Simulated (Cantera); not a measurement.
Input (Python, Cantera) and output of one run.

```python
import numpy as np
import cantera as ct

gas_names = """
    C CN CO CO2 C2 CCN CNC C2N2 C2O C3 C3O2 C4 C4N2 C5 N NCO NO NO2 NO3 N2 N2O O O2 O3 Si SiC SiC2 SiN
    SiO SiO2 Si2 Si2C Si2N Si3
""".split()
cond_names = """
    C(gr) Si(cr) Si(L) SiC(b) SiO2(Lqz) SiO2(hqz) SiO2(L) Si2N2O(s) Si3N4(a)
""".split()


def load(file, names, dense=False):
    # The tables refer to 1 bar. Condensed volumes are neglected.
    table = {s.name: s for s in ct.Species.list_from_file(file)}
    out = []
    for n in names:
        d = dict(table[n].input_data)
        d["thermo"] = dict(d["thermo"], **{"reference-pressure": 1e5})
        if dense:
            d["equation-of-state"] = {"model": "constant-volume", "density": "1e6 g/cm^3"}
        out.append(ct.Species.from_dict(d))
    return out


gas = ct.Solution(thermo="ideal-gas", species=load("nasa_gas.yaml", gas_names))
cond = {s.name: ct.Solution(thermo="fixed-stoichiometry", species=[s], name=s.name)
        for s in load("nasa_condensed.yaml", cond_names, dense=True)}
atoms = {
    'SiC': {'Si': 1, 'C': 1},
    'O2': {'O': 2},
    'N2': {'N': 2},
}
top_T = {'C(gr)': 4500, 'SiC(b)': 3050, 'Si2N2O(s)': 2100, 'Si3N4(a)': 2400}  # K; cautious upper limits of use, not melting points


def equilibrate(T, P, feed):
    n = {}
    for name, mol in feed.items():
        for a, k in atoms[name].items():
            n[a] = n.get(a, 0.0) + k * mol
    gas.TPX = T, P, n
    mass = sum(n.values()) * gas.mean_molecular_weight
    gas.equilibrate("TP")
    valid = [c for c in cond.values() if c.min_temp <= T <= top_T.get(c.name, c.max_temp)]
    mix = ct.Mixture([(gas, mass / gas.mean_molecular_weight)] + [(c, 0.0) for c in valid])
    mix.T, mix.P = T, P
    mix.equilibrate("TP", solver="vcs", rtol=1e-11, max_steps=5000)
    return mix


results = []
P = 101325  # Pa
for T in [998, 1098, 1198, 1298, 1398, 1498, 1598, 1698, 1798, 1898, 1998, 2098]:
    for m in [0.018, 0.024, 0.031, 0.04, 0.051, 0.066, 0.086, 0.11, 0.14, 0.19]:
        feed = {'SiC': 1, 'O2': m, 'N2': 54}  # mol
        mix = equilibrate(T, P, feed)
        results.append((T, P, feed, dict(zip(mix.species_names, mix.species_moles))))

for T, P, feed, n in results:
    print(f"{T:7g} {feed['O2']:10.4g}  " + (" + ".join(c for c in cond_names if n.get(c, 0) > 1e-12) or "gas only"))
```

It prints:

```
    998      0.018  C(gr) + Si2N2O(s) + Si3N4(a)
    998      0.024  C(gr) + Si2N2O(s) + Si3N4(a)
    998      0.031  C(gr) + Si2N2O(s) + Si3N4(a)
    998       0.04  C(gr) + Si2N2O(s) + Si3N4(a)
    998      0.051  C(gr) + Si2N2O(s) + Si3N4(a)
    998      0.066  C(gr) + Si2N2O(s) + Si3N4(a)
    998      0.086  C(gr) + Si2N2O(s) + Si3N4(a)
    998       0.11  C(gr) + Si2N2O(s) + Si3N4(a)
    998       0.14  C(gr) + Si2N2O(s) + Si3N4(a)
    998       0.19  C(gr) + Si2N2O(s) + Si3N4(a)
   1098      0.018  C(gr) + Si2N2O(s) + Si3N4(a)
   1098      0.024  C(gr) + Si2N2O(s) + Si3N4(a)
   1098      0.031  C(gr) + Si2N2O(s) + Si3N4(a)
   1098       0.04  C(gr) + Si2N2O(s) + Si3N4(a)
   1098      0.051  C(gr) + Si2N2O(s) + Si3N4(a)
   1098      0.066  C(gr) + Si2N2O(s) + Si3N4(a)
   1098      0.086  C(gr) + Si2N2O(s) + Si3N4(a)
   1098       0.11  C(gr) + Si2N2O(s) + Si3N4(a)
   1098       0.14  C(gr) + Si2N2O(s) + Si3N4(a)
   1098       0.19  C(gr) + Si2N2O(s) + Si3N4(a)
   1198      0.018  C(gr) + Si2N2O(s) + Si3N4(a)
   1198      0.024  C(gr) + Si2N2O(s) + Si3N4(a)
   1198      0.031  C(gr) + Si2N2O(s) + Si3N4(a)
   1198       0.04  C(gr) + Si2N2O(s) + Si3N4(a)
   1198      0.051  C(gr) + Si2N2O(s) + Si3N4(a)
   1198      0.066  C(gr) + Si2N2O(s) + Si3N4(a)
   1198      0.086  C(gr) + Si2N2O(s) + Si3N4(a)
   1198       0.11  C(gr) + Si2N2O(s) + Si3N4(a)
   1198       0.14  C(gr) + Si2N2O(s) + Si3N4(a)
   1198       0.19  C(gr) + Si2N2O(s) + Si3N4(a)
   1298      0.018  C(gr) + Si2N2O(s) + Si3N4(a)
   1298      0.024  C(gr) + Si2N2O(s) + Si3N4(a)
   1298      0.031  C(gr) + Si2N2O(s) + Si3N4(a)
   1298       0.04  C(gr) + Si2N2O(s) + Si3N4(a)
   1298      0.051  C(gr) + Si2N2O(s) + Si3N4(a)
   1298      0.066  C(gr) + Si2N2O(s) + Si3N4(a)
   1298      0.086  C(gr) + Si2N2O(s) + Si3N4(a)
   1298       0.11  C(gr) + Si2N2O(s) + Si3N4(a)
   1298       0.14  C(gr) + Si2N2O(s) + Si3N4(a)
   1298       0.19  C(gr) + Si2N2O(s) + Si3N4(a)
   1398      0.018  C(gr) + Si2N2O(s) + Si3N4(a)
   1398      0.024  C(gr) + Si2N2O(s) + Si3N4(a)
   1398      0.031  C(gr) + Si2N2O(s) + Si3N4(a)
   1398       0.04  C(gr) + Si2N2O(s) + Si3N4(a)
   1398      0.051  C(gr) + Si2N2O(s) + Si3N4(a)
   1398      0.066  C(gr) + Si2N2O(s) + Si3N4(a)
   1398      0.086  C(gr) + Si2N2O(s) + Si3N4(a)
   1398       0.11  C(gr) + Si2N2O(s) + Si3N4(a)
   1398       0.14  C(gr) + Si2N2O(s) + Si3N4(a)
   1398       0.19  C(gr) + Si2N2O(s) + Si3N4(a)
   1498      0.018  C(gr) + Si2N2O(s) + Si3N4(a)
   1498      0.024  C(gr) + Si2N2O(s) + Si3N4(a)
   1498      0.031  C(gr) + Si2N2O(s) + Si3N4(a)
   1498       0.04  C(gr) + Si2N2O(s) + Si3N4(a)
   1498      0.051  C(gr) + Si2N2O(s) + Si3N4(a)
   1498      0.066  C(gr) + Si2N2O(s) + Si3N4(a)
   1498      0.086  C(gr) + Si2N2O(s) + Si3N4(a)
   1498       0.11  C(gr) + Si2N2O(s) + Si3N4(a)
   1498       0.14  C(gr) + Si2N2O(s) + Si3N4(a)
   1498       0.19  C(gr) + Si2N2O(s) + Si3N4(a)
   1598      0.018  C(gr) + Si2N2O(s) + Si3N4(a)
   1598      0.024  C(gr) + Si2N2O(s) + Si3N4(a)
   1598      0.031  C(gr) + Si2N2O(s) + Si3N4(a)
   1598       0.04  C(gr) + Si2N2O(s) + Si3N4(a)
   1598      0.051  C(gr) + Si2N2O(s) + Si3N4(a)
   1598      0.066  C(gr) + Si2N2O(s) + Si3N4(a)
   1598      0.086  C(gr) + Si2N2O(s) + Si3N4(a)
   1598       0.11  C(gr) + Si2N2O(s) + Si3N4(a)
   1598       0.14  C(gr) + Si2N2O(s) + Si3N4(a)
   1598       0.19  C(gr) + Si2N2O(s) + Si3N4(a)
   1698      0.018  C(gr) + Si3N4(a)
   1698      0.024  C(gr) + Si3N4(a)
   1698      0.031  C(gr) + Si3N4(a)
   1698       0.04  C(gr) + Si3N4(a)
   1698      0.051  C(gr) + Si2N2O(s) + Si3N4(a)
   1698      0.066  C(gr) + Si2N2O(s) + Si3N4(a)
   1698      0.086  C(gr) + Si2N2O(s) + Si3N4(a)
   1698       0.11  C(gr) + Si2N2O(s) + Si3N4(a)
   1698       0.14  C(gr) + Si2N2O(s) + Si3N4(a)
   1698       0.19  C(gr) + Si2N2O(s) + Si3N4(a)
   1798      0.018  SiC(b) + Si3N4(a)
   1798      0.024  SiC(b) + Si3N4(a)
   1798      0.031  SiC(b) + Si3N4(a)
   1798       0.04  SiC(b) + Si3N4(a)
   1798      0.051  SiC(b) + Si3N4(a)
   1798      0.066  SiC(b) + Si3N4(a)
   1798      0.086  SiC(b) + Si3N4(a)
   1798       0.11  SiC(b) + Si2N2O(s) + Si3N4(a)
   1798       0.14  SiC(b) + Si2N2O(s) + Si3N4(a)
   1798       0.19  SiC(b) + Si2N2O(s)
   1898      0.018  SiC(b) + Si3N4(a)
   1898      0.024  SiC(b) + Si3N4(a)
   1898      0.031  SiC(b) + Si3N4(a)
   1898       0.04  SiC(b) + Si3N4(a)
   1898      0.051  SiC(b) + Si3N4(a)
   1898      0.066  SiC(b) + Si3N4(a)
   1898      0.086  SiC(b) + Si3N4(a)
   1898       0.11  SiC(b) + Si3N4(a)
   1898       0.14  SiC(b) + Si3N4(a)
   1898       0.19  SiC(b) + Si3N4(a)
   1998      0.018  SiC(b) + Si3N4(a)
   1998      0.024  SiC(b) + Si3N4(a)
   1998      0.031  SiC(b) + Si3N4(a)
   1998       0.04  SiC(b) + Si3N4(a)
   1998      0.051  SiC(b) + Si3N4(a)
   1998      0.066  SiC(b) + Si3N4(a)
   1998      0.086  SiC(b) + Si3N4(a)
   1998       0.11  SiC(b) + Si3N4(a)
   1998       0.14  SiC(b) + Si3N4(a)
   1998       0.19  SiC(b) + Si3N4(a)
   2098      0.018  SiC(b)
   2098      0.024  SiC(b)
   2098      0.031  SiC(b)
   2098       0.04  SiC(b)
   2098      0.051  SiC(b)
   2098      0.066  SiC(b) + Si3N4(a)
   2098      0.086  SiC(b) + Si3N4(a)
   2098       0.11  SiC(b) + Si3N4(a)
   2098       0.14  SiC(b) + Si3N4(a)
   2098       0.19  SiC(b) + Si3N4(a)
```

These are equilibrium values from Cantera (NASA tables, ideal gas, pure condensed phases), not measurements of a reactor. N2 is the only nitrogen source here; it is nearly inert below about 1500 K, so the nitride shown seldom forms there in practice. Mutual solubility and eutectic melting of coexisting phases are not modelled.
